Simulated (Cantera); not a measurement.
A perfectly stirred reactor is fed with 2.85 % C2H6, 16.4 % O2, 61.6 % N2, 19.1 % H2O, equivalence ratio 0.61, at 2550 Torr; it is adiabatic with a 575 K inlet, and is followed from long to short residence time, starting on the burning branch (τ in s: 0.42, 0.17, 0.07, 0.029, 0.012, 0.0048, 0.0019, 0.00079, 0.00032, 0.00013, 5.4e-05, 2.2e-05, 9e-06).

Cantera simulation using GRI-Mech 3.0 (53 species, 325 reactions); the numbers are that mechanism's predictions, not measurements.

x: mole fraction; the columns are a selection and need not sum to one.

| τ (s) | T (K) | x C2H6 | x O2 | x H2O | x CH2O | x HCO | x H2O2 |
|---|---|---|---|---|---|---|---|
| 0.42 | 1656 | 4.06e-7 | 0.0630 | 0.273 | 1.00e-7 | 5.76e-10 | 9.78e-8 |
| 0.17 | 1655 | 8.37e-7 | 0.0630 | 0.273 | 1.96e-7 | [?] | 1.35e-7 |
| 0.070 | 1654 | 1.64e-6 | 0.0631 | 0.273 | 3.70e-7 | [?] | 1.97e-7 |
| 0.029 | 1651 | 3.12e-6 | 0.0632 | 0.272 | 6.96e-7 | [?] | 2.93e-7 |
| 0.012 | 1647 | 5.90e-6 | 0.0633 | 0.272 | 1.34e-6 | [?] | 4.37e-7 |
| 0.0048 | 1640 | 1.14e-5 | 0.0637 | 0.272 | 2.80e-6 | [?] | 6.56e-7 |
| 0.0019 | 1627 | 2.30e-5 | 0.0645 | 0.271 | 6.39e-6 | [?] | 9.77e-7 |
| 0.00079 | 1602 | 4.83e-5 | 0.0661 | 0.270 | 1.58e-5 | [?] | 1.42e-6 |
| 0.00032 | 575 | 0.0285 | 0.164 | 0.191 | <1e-12 | <1e-12 | <1e-12 |
| 0.00013 | 575 | 0.0285 | 0.164 | 0.191 | <1e-12 | <1e-12 | <1e-12 |
| 5.4e-5 | 575 | 0.0285 | 0.164 | 0.191 | <1e-12 | <1e-12 | <1e-12 |
| 2.2e-5 | 575 | 0.0285 | 0.164 | 0.191 | <1e-12 | <1e-12 | <1e-12 |
| 9.0e-6 | 575 | 0.0285 | 0.164 | 0.191 | <1e-12 | <1e-12 | <1e-12 |

Question: Complete the blanks.

Answer: 
- 0.17, x HCO: 1.39e-9
- 0.070, x HCO: 3.33e-9
- 0.029, x HCO: 8.06e-9
- 0.012, x HCO: 2.00e-8
- 0.0048, x HCO: 5.28e-8
- 0.0019, x HCO: 1.47e-7
- 0.00079, x HCO: 4.01e-7
